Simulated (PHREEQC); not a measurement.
Part of a PHREEQC output (ion-association model, wateq4f.dat) (species under 1e-09 mol/kgw left out):

```
Initial solution 1.

-----------------------------Solution composition------------------------------

	Elements           Molality       Moles

	Na                2.000e-01   2.000e-01
	S(6)              2.082e-01   2.082e-01
	Zn                1.000e-01   1.000e-01

----------------------------Description of solution----------------------------

                                       pH  =   2.402      Charge balance
                                       pe  =   4.000
                        Activity of water  =   0.993
                 Ionic strength (mol/kgw)  =   4.069e-01
                       Mass of water (kg)  =   1.000e+00
                 Total alkalinity (eq/kg)  =  -1.640e-02
                       Temperature (°C)  =  25.00
                  Electrical balance (eq)  =  -6.868e-10
 Percent error, 100*(Cat-|An|)/(Cat+|An|)  =  -0.00
                               Iterations  =  10
                                  Total H  = 1.110288e+02
                                  Total O  = 5.633902e+01

----------------------------Distribution of species----------------------------

                                               Log       Log       Log    mole V
   Species          Molality    Activity  Molality  Activity     Gamma  cm³/mol

   H+              5.138e-03   3.963e-03    -2.289    -2.402    -0.113      0.00
   H2O             5.551e+01   9.931e-01     1.744    -0.003     0.000     18.07
Na            2.000e-01
   Na+             1.816e-01   1.296e-01    -0.741    -0.887    -0.146     (0)
   NaSO4-          1.836e-02   1.292e-02    -1.736    -1.889    -0.153     (0)
S(6)          2.082e-01
   SO4-2           8.916e-02   1.988e-02    -1.050    -1.702    -0.652     (0)
   ZnSO4           3.981e-02   4.372e-02    -1.400    -1.359     0.041     (0)
   Zn(SO4)2-2      2.481e-02   7.064e-03    -1.605    -2.151    -0.545     (0)
   NaSO4-          1.836e-02   1.292e-02    -1.736    -1.889    -0.153     (0)
   HSO4-           1.126e-02   7.659e-03    -1.948    -2.116    -0.167     (0)
Zn            1.000e-01
   ZnSO4           3.981e-02   4.372e-02    -1.400    -1.359     0.041     (0)
   Zn+2            3.539e-02   9.382e-03    -1.451    -2.028    -0.577     (0)
   Zn(SO4)2-2      2.481e-02   7.064e-03    -1.605    -2.151    -0.545     (0)
   ZnOH+           3.529e-09   2.578e-09    -8.452    -8.589    -0.136     (0)

------------------------------Saturation indices-------------------------------

  Phase               SI** log IAP   log K(298 K,   1 atm)

  Bianchite        -1.98     -3.75   -1.76  ZnSO4:6H2O
  Goslarite        -1.79     -3.75   -1.96  ZnSO4:7H2O
  H2(g)           -12.80    -15.95   -3.15  H2
  H2O(g)           -1.51     -0.00    1.51  H2O
  Mirabilite       -2.39     -3.51   -1.11  Na2SO4:10H2O
  O2(g)           -57.59    -60.48   -2.89  O2
  Thenardite       -3.30     -3.48   -0.18  Na2SO4
  Zincite(c)       -8.37      2.77   11.14  ZnO
  Zincosite        -6.74     -3.73    3.01  ZnSO4
  Zn(OH)2-a        -9.68      2.77   12.45  Zn(OH)2
  Zn(OH)2-b        -8.98      2.77   11.75  Zn(OH)2
  Zn(OH)2-c        -9.43      2.77   12.20  Zn(OH)2
  Zn(OH)2-e        -8.73      2.77   11.50  Zn(OH)2
  Zn(OH)2-g        -8.94      2.77   11.71  Zn(OH)2
  Zn2(OH)2SO4      -8.46     -0.96    7.50  Zn2(OH)2SO4
  Zn3O(SO4)2      -23.71     -4.69   19.02  ZnO:2ZnSO4
  Zn4(OH)6SO4     -23.82      4.58   28.40  Zn4(OH)6SO4
  ZnMetal         -35.78    -10.03   25.76  Zn
  ZnO(a)           -8.54      2.77   11.31  ZnO
  ZnSO4:H2O        -3.16     -3.73   -0.57  ZnSO4:H2O

**For a gas, SI = log10(fugacity). Fugacity = pressure * phi / 1 atm.
  For ideal gases, phi = 1.
```

What share of the Na does its main species hold, and what mean charge does dissolved Na carry?

Na+ holds 91 % of the Na; over all its species the charge per Na is 0.82.

No solid was allowed to form. Rows of some solids may be left out of the saturation table. The pe isn't typed and stays at its default of 4, so the indices of metals, sulfur and redox gases mean little.
